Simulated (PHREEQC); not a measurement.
Part of a PHREEQC output (ion-association model, wateq4f.dat) (species under 1e-09 mol/kgw left out):

```
Initial solution 1.

-----------------------------Solution composition------------------------------

	Elements           Molality       Moles

	C(4)              2.741e-02   2.741e-02  Equilibrium with CO2(g)
	Cl                6.100e-02   6.100e-02
	Cu(2)             5.000e-01   5.000e-01
	N(5)              1.800e-02   1.800e-02
	Na                6.100e-02   6.100e-02
	S(6)              5.000e-01   5.000e-01

----------------------------Description of solution----------------------------

                                       pH  =   2.557      Charge balance
                                       pe  =   4.000
                        Activity of water  =   0.985
                 Ionic strength (mol/kgw)  =   9.696e-01
                       Mass of water (kg)  =   1.000e+00
                 Total alkalinity (eq/kg)  =  -1.800e-02
                       Total CO2 (mol/kg)  =   2.741e-02
                       Temperature (°C)  =  25.00
                  Electrical balance (eq)  =  -2.418e-13
 Percent error, 100*(Cat-|An|)/(Cat+|An|)  =  -0.00
                               Iterations  =  12
                                  Total H  = 1.110308e+02
                                  Total O  = 5.761520e+01

----------------------------Distribution of species----------------------------

                                               Log       Log       Log    mole V
   Species          Molality    Activity  Molality  Activity     Gamma  cm³/mol

   H+              3.726e-03   2.772e-03    -2.429    -2.557    -0.128      0.00
   H2O             5.551e+01   9.848e-01     1.744    -0.007     0.000     18.07
C(4)          2.741e-02
   CO2             2.723e-02   3.405e-02    -1.565    -1.468     0.097     (0)
   CuHCO3+         1.644e-04   1.292e-04    -3.784    -3.889    -0.105     (0)
   HCO3-           8.195e-06   5.379e-06    -5.086    -5.269    -0.183     (0)
   NaHCO3          8.914e-08   1.114e-07    -7.050    -6.953     0.097     (0)
   CuCO3           1.873e-08   2.341e-08    -7.728    -7.631     0.097     (0)
Cl            6.100e-02
   Cl-             5.396e-02   3.244e-02    -1.268    -1.489    -0.221     (0)
   CuCl+           6.925e-03   4.183e-03    -2.160    -2.378    -0.219     (0)
   CuCl2           5.829e-05   7.287e-05    -4.234    -4.137     0.097     (0)
   CuCl3-          1.389e-08   8.387e-09    -7.857    -8.076    -0.219     (0)
Cu(2)         5.000e-01
   CuSO4           2.619e-01   3.274e-01    -0.582    -0.485     0.097     (0)
   Cu+2            2.310e-01   4.791e-02    -0.636    -1.320    -0.683     (0)
   CuCl+           6.925e-03   4.183e-03    -2.160    -2.378    -0.219     (0)
   CuHCO3+         1.644e-04   1.292e-04    -3.784    -3.889    -0.105     (0)
   CuCl2           5.829e-05   7.287e-05    -4.234    -4.137     0.097     (0)
   CuOH+           2.818e-07   1.702e-07    -6.550    -6.769    -0.219     (0)
   Cu2(OH)2+2      3.324e-08   1.268e-08    -7.478    -7.897    -0.419     (0)
   CuCO3           1.873e-08   2.341e-08    -7.728    -7.631     0.097     (0)
   CuCl3-          1.389e-08   8.387e-09    -7.857    -8.076    -0.219     (0)
N(5)          1.800e-02
   NO3-            1.800e-02   1.001e-02    -1.745    -2.000    -0.255     (0)
Na            6.100e-02
   Na+             5.159e-02   3.684e-02    -1.287    -1.434    -0.146     (0)
   NaSO4-          9.414e-03   6.179e-03    -2.026    -2.209    -0.183     (0)
   NaHCO3          8.914e-08   1.114e-07    -7.050    -6.953     0.097     (0)
S(6)          5.000e-01
   CuSO4           2.619e-01   3.274e-01    -0.582    -0.485     0.097     (0)
   SO4-2           2.143e-01   3.347e-02    -0.669    -1.475    -0.806     (0)
   HSO4-           1.445e-02   9.021e-03    -1.840    -2.045    -0.205     (0)
   NaSO4-          9.414e-03   6.179e-03    -2.026    -2.209    -0.183     (0)

------------------------------Saturation indices-------------------------------

  Phase               SI** log IAP   log K(298 K,   1 atm)

  Antlerite        -3.52      4.77    8.29  Cu3(OH)4SO4
  Atacamite        -3.82      3.52    7.34  Cu2(OH)3Cl
  Azurite          -8.03     -4.28    3.75  Cu3(OH)2(CO3)2
  Brochantite      -6.79      8.55   15.34  Cu4(OH)6SO4
  Chalcanthite     -0.19     -2.83   -2.64  CuSO4:5H2O
  CO2(g)            0.00     -1.47   -1.47  CO2
  Cu(OH)2          -4.86      3.78    8.64  Cu(OH)2
  Cu2(OH)3NO3      -6.23      3.01    9.24  Cu2(OH)3NO3
  CuCO3            -4.73    -14.36   -9.63  CuCO3
  CuOCuSO4        -10.54      0.99   11.53  CuO:CuSO4
  CuSO4            -5.80     -2.79    3.01  CuSO4
  H2(g)           -13.11    -16.26   -3.15  H2
  H2O(g)           -1.52     -0.01    1.51  H2O
  Halite           -4.50     -2.92    1.58  NaCl
  Langite          -8.25      8.54   16.79  Cu4(OH)6SO4:H2O
  Malachite        -5.40     -0.25    5.15  Cu2(OH)2CO3
  Melanothallite   -8.03     -4.30    3.73  CuCl2
  Mirabilite       -3.30     -4.41   -1.11  Na2SO4:10H2O
  Nahcolite        -6.15     -6.70   -0.55  NaHCO3
  Natron          -14.66    -15.97   -1.31  Na2CO3:10H2O
  O2(g)           -56.97    -59.86   -2.89  O2
  Tenorite         -3.83      3.79    7.62  CuO
  Thenardite       -4.16     -4.34   -0.18  Na2SO4
  Thermonatrite   -16.04    -15.92    0.12  Na2CO3:H2O
  Trona           -21.83    -22.62   -0.80  NaHCO3:Na2CO3:2H2O

**For a gas, SI = log10(fugacity). Fugacity = pressure * phi / 1 atm.
  For ideal gases, phi = 1.
```

### Question
What share of the Cl does its main species hold, and what mean charge does dissolved Cl carry?

### Answer
Cl- holds 88 % of the Cl; over all its species the charge per Cl is -0.77.

Precipitation was switched off in this run. Ionic strength above about 0.7 mol/kgw puts this run outside the model's range. Rows of some solids may be left out of the saturation table. The pe isn't typed and stays at its default of 4, so the indices of metals, sulfur and redox gases mean little.
